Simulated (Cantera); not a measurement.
A Cantera script and what it prints.

```python
import numpy as np
import cantera as ct

gas_names = """
    N NO2
""".split()
cond_names = """
    Li2O(s) Li2O(L) Li(cr) Li(L)
""".split()


# ... load() reads the species with a 1 bar reference pressure and builds the phases ...
species = {s.name: s for s in load("nasa_gas.yaml", gas_names) + load("nasa_condensed.yaml", cond_names)}
# Each term lists the table entries of one substance; the one whose range holds T is used.
reactions = {
    '2 Li2O + N(g) = NO2(g) + 4 Li':
        [(-2, ['Li2O(s)', 'Li2O(L)']), (-1, ['N']), (1, ['NO2']), (4, ['Li(cr)', 'Li(L)'])],
}


def pick(names, T):
    return next(species[n] for n in names if species[n].thermo.min_temp <= T <= species[n].thermo.max_temp)


results = []
for label, terms in reactions.items():
    print(label)
    print("     T/K   dH/kJ  dS/(J/K)   dG/kJ   log10 K")
    for T in [1123, 1173, 1223, 1273, 1323]:
        used = [(nu, pick(names, T)) for nu, names in terms]
        dH = sum(nu * s.thermo.h(T) for nu, s in used) / 1e6
        dS = sum(nu * s.thermo.s(T) for nu, s in used) / 1e3
        dG = dH - T * dS / 1e3
        logK = -dG * 1e6 / (ct.gas_constant * T * np.log(10))
        results.append((label, T, dH, dS, dG, logK, [s.name for _, s in used]))
        print(f"{T:8g} {dH:8.1f} {dS:8.1f} {dG:8.1f} {logK:8.2f}")
```

Output:

```
2 Li2O + N(g) = NO2(g) + 4 Li
     T/K   dH/kJ  dS/(J/K)   dG/kJ   log10 K
    1123    761.6    145.7    597.9   -27.81
    1173    760.0    144.4    590.7   -26.30
    1223    758.4    143.0    583.5   -24.92
    1273    756.6    141.6    576.4   -23.65
    1323    754.8    140.2    569.4   -22.48
```

Source: NASA polynomial tables (part measured, part estimated), evaluated in Cantera. Condensed species are held in their standard states even where they would react or evaporate.
